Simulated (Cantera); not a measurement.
Feed: 1 mol Si3N4, 0.96 mol C, a varied amount of H2, equilibrated at 100 Torr.

Cantera equilibrium calculation (NASA polynomials, part measured and part estimated; ideal gas, pure solids and liquids). Candidate condensed phases: C, C6H6, C7H8, C8H18, Si, SiC, Si3N4; 105 gas species. Mutual solubility and eutectic melting of coexisting phases are not modelled. Equilibrium is a limit: real reactors are often held back by kinetics, nucleation or transport.

Stable condensed phases, one row left out:

```
T in K \ n(H2) in mol
         0.28 0.43 0.67    1  1.6  2.5  3.9    6
   2875     A    A    A    A    A    A    A    A
   2850     A    A    A    A    A    A    A    A
   2825     B    B    C    A    A    A    A    A
   2800     B    B    B    B    A    A    A    A
   2750     B    B    B    B    B    B    D    A
   2725     B    B    B    B    B    B    B    D
   2700     B    B    B    B    B    B    B    B
   2675     B    B    B    B    B    B    B    B
   2650     B    B    B    B    B    B    B    B
   2625     B    B    B    B    B    B    B    B
   2600     B    B    B    B    B    B    B    B
   2575     B    B    B    B    B    B    B    B
```

A: gas only; B: Si + SiC; C: Si; D: SiC.

Give the row for 2775 K.

0.28: Si + SiC; 0.43: Si + SiC; 0.67: Si + SiC; 1: Si + SiC; 1.6: Si + SiC; 2.5: SiC; 3.9: gas only; 6: gas only.
